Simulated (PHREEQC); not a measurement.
Part of a PHREEQC output (ion-association model, phreeqc.dat) (species under 1e-09 mol/kgw left out):

```
Initial solution 1.

-----------------------------Solution composition------------------------------

	Elements           Molality       Moles

	Ca                1.300e-02   1.300e-02
	Na                1.140e-02   1.140e-02
	S(6)              1.870e-02   1.870e-02

----------------------------Description of solution----------------------------

                                       pH  =   7.085      Charge balance
                                       pe  =   4.000
    Specific Conductance (µS/cm,  25°C)  = 2939
                        Density (g/cm³)  =   0.99953
                               Volume (L)  =   1.00305
                        Activity of water  =   0.999
                 Ionic strength (mol/kgw)  =   5.041e-02
                       Mass of water (kg)  =   1.000e+00
                 Total alkalinity (eq/kg)  =  -7.528e-19
                       Temperature (°C)  =  25.00
                  Electrical balance (eq)  =  -1.533e-15
 Percent error, 100*(Cat-|An|)/(Cat+|An|)  =  -0.00
                               Iterations  =   5
                                  Total H  = 1.110124e+02
                                  Total O  = 5.558102e+01

----------------------------Distribution of species----------------------------

                                               Log       Log       Log    mole V
   Species          Molality    Activity  Molality  Activity     Gamma  cm³/mol

   OH-             1.517e-07   1.230e-07    -6.819    -6.910    -0.091     -3.87
   H+              9.637e-08   8.224e-08    -7.016    -7.085    -0.069      0.00
   H2O             5.551e+01   9.993e-01     1.744    -0.000     0.000     18.07
Ca            1.300e-02
   Ca+2            8.502e-03   4.011e-03    -2.070    -2.397    -0.326    -17.62
   CaSO4           4.498e-03   4.550e-03    -2.347    -2.342     0.005      7.50
   CaOH+           9.855e-09   8.088e-09    -8.006    -8.092    -0.086     (0)
   CaHSO4+         2.997e-09   2.460e-09    -8.523    -8.609    -0.086     (0)
Na            1.140e-02
   Na+             1.105e-02   9.108e-03    -1.957    -2.041    -0.084     -1.21
   NaSO4-          3.517e-04   2.912e-04    -3.454    -3.536    -0.082     15.45
S(6)          1.870e-02
   SO4-2           1.385e-02   6.380e-03    -1.859    -2.195    -0.337     15.24
   CaSO4           4.498e-03   4.550e-03    -2.347    -2.342     0.005      7.50
   NaSO4-          3.517e-04   2.912e-04    -3.454    -3.536    -0.082     15.45
   HSO4-           6.216e-08   5.101e-08    -7.207    -7.292    -0.086     40.45
   CaHSO4+         2.997e-09   2.460e-09    -8.523    -8.609    -0.086     (0)

------------------------------Saturation indices-------------------------------

  Phase               SI** log IAP   log K(298 K,   1 atm)

  Gypsum           -0.01     -4.59   -4.58  CaSO4:2H2O
  H2(g)           -22.22    -25.32   -3.10  H2
  H2O(g)           -1.50     -0.00    1.50  H2O
  O2(g)           -38.85    -41.74   -2.89  O2

**For a gas, SI = log10(fugacity). Fugacity = pressure * phi / 1 atm.
  For ideal gases, phi = 1.
```

### Question
What share of the Na does its main species hold, and what mean charge does dissolved Na carry?

### Answer
Na+ holds 97 % of the Na; over all its species the charge per Na is 0.94.

Precipitation was switched off in this run. Rows of some solids may be left out of the saturation table. The pe isn't typed and stays at its default of 4, so the indices of metals, sulfur and redox gases mean little.
